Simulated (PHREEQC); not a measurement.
# Alkaline etch or developer with phosphoric acid bath (model solution)

Solution A (0.0061 mol/kgw NH3, 3.4e-06 mol/kgw H4SiO4 and 0.11 mol/kgw K2CO3) is mixed with solution B (0.052 mol H3PO4, 0.00042 mol HF and 3.4e-07 mol H4SiO4 per kg of water) at 7 °C; shares are by mass of water, 1 kg in all. O2 is buffered at 0.21 atm. The system is closed to CO2. The run lets Quartz precipitate or redissolve, and no other solid.

The series has 21 steps of share of solution B, from 0 to 1.

Equilibrium calculation in PHREEQC: ion-association model, wateq4f.dat.

Question: Between which two steps does the pH jump most, and from what to what?

Answer: Between share of solution B = 0.8 and 0.85: from 5.45 to 2.66.

H3PO4, which wateq4f.dat lacks, is added to it with the constant of phreeqc.dat. Constants without temperature data keep their 25 °C values here. SiF6-2 is the database's only silicon fluoride.
